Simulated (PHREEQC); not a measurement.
0.12 g of hydrous ferric oxide (600 m²/g; 0.2 weak and 0.005 strong sites per Fe, Dzombak-Morel constants, diffuse double layer) in 1 kg of water with 0.1 mol/kgw of an inert sodium salt and 0.00037 mmol/kgw CuCl2, at 25 °C; the pH is set by adding NaOH or the inert anion's acid. Oxygen alone is held at its pressure in air (log pO2 = -0.68). No CO2 enters from the air. No solid was allowed to form.

The numbers come from PHREEQC with the ion-association model, wateq4f.dat.

### Question
Predict Cu sorbed (%), surface charge σ (C/m²), surface potential ψ (mV) at pH = 3, 4, 4.5, 9.

### Answer
```
pH   Cu sorbed (%)  surface charge σ (C/m²)  surface potential ψ (mV)
---  -------------  -----------------------  ------------------------
3              0.0                    0.363                       153
4              1.1                    0.321                       147
4.5            8.7                    0.273                       138
9             99.9                   -0.034                       -42
```

The database's constant for dissolved Cu(OH)2 is higher than later reviews accept. The oxide is taken as insoluble; below pH 4 it would dissolve.
